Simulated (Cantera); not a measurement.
An adiabatic, constant-volume homogeneous reactor starts with C₂H₄ : O₂ : N₂ = 1 : 2 : 15.4 (molar parts), equivalence ratio 1.5, at 1650 K and 1.80 bar.

Detailed kinetics in Cantera: GRI-Mech 3.0 (53 species, 325 reactions). GRI-Mech 3.0 was tuned for natural gas; its chemistry of ethylene as a main component is partial and can be far from experiment.

### Question
Predict: time of steepest temperature rise; temperature at 0.500 s; equilibrium temperature; x(O₂) at 0.500 s; x(HCN) at 0.500 s; x(CO) at 0.500 s; x(HO₂) at 0.500 s.

### Answer
```
Quantity                                                             Value
---------------------------------  ---------------------------------------
time of steepest temperature rise                                  15.4 µs
temperature at 0.500 s                                              2840 K
equilibrium temperature                                             2840 K
x(O₂) at 0.500 s                   0.00101 (gas-phase equilibrium 0.00101)
x(HCN) at 0.500 s                  3.52e-8 (gas-phase equilibrium 3.52e-8)
x(CO) at 0.500 s                     0.0772 (gas-phase equilibrium 0.0772)
x(HO₂) at 0.500 s                  6.21e-7 (gas-phase equilibrium 6.21e-7)
```
